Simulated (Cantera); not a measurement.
A closed system holds: 1 mol TiN, 0.0094 mol C, 1.3 mol H₂, at 2175 °C and 0.390 bar.

Cantera equilibrium calculation (NASA polynomials, part measured and part estimated; ideal gas, pure solids and liquids). Candidate condensed phases: C, C₆H₆, C₇H₈, C₈H₁₈, Ti, TiC, TiN; 93 gas species. Mutual solubility and eutectic melting of coexisting phases are not modelled. TiN, TiC: taken at fixed stoichiometry. Condensed phases not in the tables: solid solutions among these carbides, nitrides and lower oxides. Kinetics and transport are ignored.

Base state: H₂ 0.964, H 0.0313, N₂ 0.00376, Ti 0.000473, HCN 1.80e-5 (mole fractions); condensed: TiC(s) + TiN(s).

**Question.** What changes in the equilibrium state with this change: temperature from 2175 °C to 1500 °C?

**Answer.** 
| species | before | after |
|---|---|---|
| H₂ | 0.964 | 0.996 |
| N₂ | 0.00376 | 0.00357 |
| H | 0.0313 | 0.000455 |
| Ti | 0.000473 | <1e-9 |
| CH₄ | 2.86e-7 | 2.21e-5 |
| HCN | 1.80e-5 | 2.18e-5 |
| TiC(s), mol | 0.00937 | 0.00934 |
| TiN(s), mol | 0.990 | 0.991 |
